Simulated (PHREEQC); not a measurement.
Part of a PHREEQC output (ion-association model, phreeqc.dat) (species under 1e-09 mol/kgw left out):

```
Initial solution 1.

-----------------------------Solution composition------------------------------

	Elements           Molality       Moles

	B                 1.100e-04   1.100e-04
	F                 3.658e-03   3.658e-03
	S(6)              4.400e-05   4.400e-05
	Si                5.300e-05   5.300e-05

----------------------------Description of solution----------------------------

                                       pH  =   2.888      Charge balance
                                       pe  =   4.000
    Specific Conductance (µS/cm,  25°C)  = 523
                        Density (g/cm³)  =   0.99710
                               Volume (L)  =   1.00300
                        Activity of water  =   1.000
                 Ionic strength (mol/kgw)  =   1.434e-03
                       Mass of water (kg)  =   1.000e+00
                 Total alkalinity (eq/kg)  =  -3.746e-03
                       Temperature (°C)  =  25.00
                  Electrical balance (eq)  =  -3.334e-15
 Percent error, 100*(Cat-|An|)/(Cat+|An|)  =  -0.00
                               Iterations  =  14
                                  Total H  = 1.110161e+02
                                  Total O  = 5.550662e+01

----------------------------Distribution of species----------------------------

                                               Log       Log       Log    mole V
   Species          Molality    Activity  Molality  Activity     Gamma  cm³/mol

   H+              1.347e-03   1.295e-03    -2.870    -2.888    -0.017      0.00
   H2O             5.551e+01   9.999e-01     1.744    -0.000     0.000     18.07
B             1.100e-04
   H3BO3           6.363e-05   6.365e-05    -4.196    -4.196     0.000     39.23
   BF4-            3.580e-05   3.432e-05    -4.446    -4.464    -0.018     (0)
   BF3OH-          6.352e-06   6.089e-06    -5.197    -5.215    -0.018     (0)
   BF2(OH)2-       4.188e-06   4.014e-06    -5.378    -5.396    -0.018     (0)
   BF(OH)3-        2.825e-08   2.708e-08    -7.549    -7.567    -0.018     (0)
F             3.658e-03
   HF              2.074e-03   2.075e-03    -2.683    -2.683     0.000     12.50
   F-              1.115e-03   1.069e-03    -2.953    -2.971    -0.019     -1.31
   SiF6-2          4.676e-05   3.955e-05    -4.330    -4.403    -0.073     42.60
   BF4-            3.580e-05   3.432e-05    -4.446    -4.464    -0.018     (0)
   HF2-            8.874e-06   8.506e-06    -5.052    -5.070    -0.018     22.07
   BF3OH-          6.352e-06   6.089e-06    -5.197    -5.215    -0.018     (0)
   BF2(OH)2-       4.188e-06   4.014e-06    -5.378    -5.396    -0.018     (0)
   BF(OH)3-        2.825e-08   2.708e-08    -7.549    -7.567    -0.018     (0)
S(6)          4.400e-05
   SO4-2           3.960e-05   3.349e-05    -4.402    -4.475    -0.073     14.54
   HSO4-           4.398e-06   4.215e-06    -5.357    -5.375    -0.018     40.28
Si            5.300e-05
   SiF6-2          4.676e-05   3.955e-05    -4.330    -4.403    -0.073     42.60
   H4SiO4          6.244e-06   6.246e-06    -5.205    -5.204     0.000     52.08

------------------------------Saturation indices-------------------------------

  Phase               SI** log IAP   log K(298 K,   1 atm)

  Chalcedony       -1.65     -5.20   -3.55  SiO2
  H2(g)           -13.82    -16.93   -3.10  H2
  H2O(g)           -1.50     -0.00    1.50  H2O
  O2(g)           -55.64    -58.53   -2.89  O2
  Quartz           -1.22     -5.20   -3.98  SiO2
  SiO2(a)          -2.49     -5.20   -2.71  SiO2

**For a gas, SI = log10(fugacity). Fugacity = pressure * phi / 1 atm.
  For ideal gases, phi = 1.
```

**Question.** What share of the S does its main species hold, and what mean charge does dissolved S carry?

**Answer.** SO4-2 holds 90 % of the S; over all its species the charge per S is -1.90.

This is a speciation only: nothing precipitates in the calculation. SiF6-2 is the database's only silicon fluoride. Real BF4- forms and hydrolyses slowly; the run takes it at equilibrium. Rows of some solids may be left out of the saturation table. The pe isn't typed and stays at its default of 4, so the indices of metals, sulfur and redox gases mean little. The printed conductance leaves out ions that have no diffusion coefficient in the database.
